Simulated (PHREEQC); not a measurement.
Synthetic water in mg/kgw, 39 °C, pH 6.43:

| constituent | mg/kgw |
|---|---|
| Na | 3610 |
| K | 96.3 |
| Ca | 124 |
| Mg | 113 |
| Cl | 4750 |
| S(6) as SO4 | 2250 |
| Alkalinity as HCO3 | 0.799 |
| B | 0.526 |
| Sr | 29.5 |
| Mn(2) | 2.36 |

Valence states are taken as typed.

Model: ion-association model, phreeqc.dat, run in PHREEQC.

| Property | Result |
|---|---|
| ionic strength | 0.192 mol/kgw |
| specific conductance | 21900 µS/cm |
| density | 1.001 g/cm³ |
| charge-balance error | -1.5 % |

```
species  molality  activity   log γ
-------  --------  --------  ------
Na+         0.153     0.114  -0.128
Cl-         0.134    0.0955  -0.147
SO4-2      0.0169   0.00487  -0.539
NaSO4-    0.00407   0.00303  -0.129
Mg+2      0.00306   0.00103  -0.472
Ca+2      0.00240  0.000759  -0.500
K+        0.00236   0.00168  -0.149
MgSO4     0.00159   0.00166   0.019
```

No solid was allowed to form. The solution is supersaturated, for example in Celestite, so a real one may precipitate; this is no full list. Complexes and solids missing from the database can't appear. At this temperature some constants are extrapolated from 25 °C, and those without enthalpy data are left unchanged.
